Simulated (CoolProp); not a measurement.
A simple Rankine cycle with isopentane: condensing at 305.15 K, boiler at 1.16 MPa, turbine inlet 436.7 K, turbine efficiency 0.9, pump efficiency 0.8, no recuperator. Each further row changes one setting.

Model: reference Helmholtz-energy equation of state, Lemmon 2006, in CoolProp. It is a short technical equation, of lower accuracy than the large ones.

```
case                             thermal efficiency (%)  net work (kJ/kg)  heat in (kJ/kg)  turbine exit temperature (K)  volume ratio over the turbine
-------------------------------  ----------------------  ----------------  ---------------  ----------------------------  -----------------------------
as stated                                          15.2              87.8              578                         384.1                           10.2
turbine inlet 456.7 K                                 ?                 ?                ?                         405.0                              ?
condensing temperature 297.15 K                       ?              98.3              596                         378.6                              ?
boiler pressure 0.812 MPa                             ?              77.1              588                         394.0                           6.88
turbine efficiency 0.8                             13.5              77.8              578                         389.0                              ?
```

Problem. Some entries are withheld; supply them.

Solution. 
- turbine inlet 456.7 K, thermal efficiency (%): 14.9
- turbine inlet 456.7 K, net work (kJ/kg): 93.5
- turbine inlet 456.7 K, heat in (kJ/kg): 628
- turbine inlet 456.7 K, volume ratio over the turbine: 9.98
- condensing temperature 297.15 K, thermal efficiency (%): 16.5
- condensing temperature 297.15 K, volume ratio over the turbine: 13.3
- boiler pressure 0.812 MPa, thermal efficiency (%): 13.1
- turbine efficiency 0.8, volume ratio over the turbine: 10.3
